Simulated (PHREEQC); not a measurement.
Solution (20 °C): 0.2 mol HF, 0.013 mol NaF and 0.00024 mol H3PO4 per kg of water. It is in equilibrium with CO2 at log p = 0 (atm). Otherwise closed; pH follows from the charge balance.

All values are PHREEQC results (ion-association model, wateq4f.dat), not measurements.

Each row changes one thing in this solution. Precipitation was switched off in this run.

```csv
case,pH,ionic strength (mol/kgw),HF (mol/kgw),H2F2 (mol/kgw),F- (mol/kgw),HF2- (mol/kgw),SI of Nahcolite (NaHCO3),SI of Natron (Na2CO3:10H2O)
as made,2.19,0.0203,0.111,0.0382,0.0143,0.00584,-6.96,-16.20
diluted 2-fold with water,2.27,0.0124,0.0652,0.0133,?,0.00239,-7.16,-16.60
diluted 5-fold with water,2.41,0.00679,0.0297,0.00275,0.00609,0.000666,-7.41,-17.09
HF from 0.2 to 0.4 mol/kgw,1.99,0.0246,0.179,0.1000,0.0148,0.00977,-7.16,-16.62
NaF from 0.013 to 0.0117 mol/kgw,2.17,0.0193,0.111,0.0382,0.0136,0.00556,-7.02,-16.33
NaF from 0.013 to 0.026 mol/kgw,2.36,0.0308,0.110,0.0381,0.0218,0.00888,-6.50,-15.28
diluted 10-fold with water,2.54,0.00439,?,0.000725,0.00413,0.000232,-7.57,-17.42
```

Q: Fill in the missing entries.

A: 
- diluted 2-fold with water, F- (mol/kgw): 0.00994
- diluted 10-fold with water, HF (mol/kgw): 0.0152

wateq4f.dat counts part of the HF as a dimer, H2F2, which phreeqc.dat doesn't know; its constant is uncertain. H3PO4, which wateq4f.dat lacks, is added to it with the constant of phreeqc.dat.
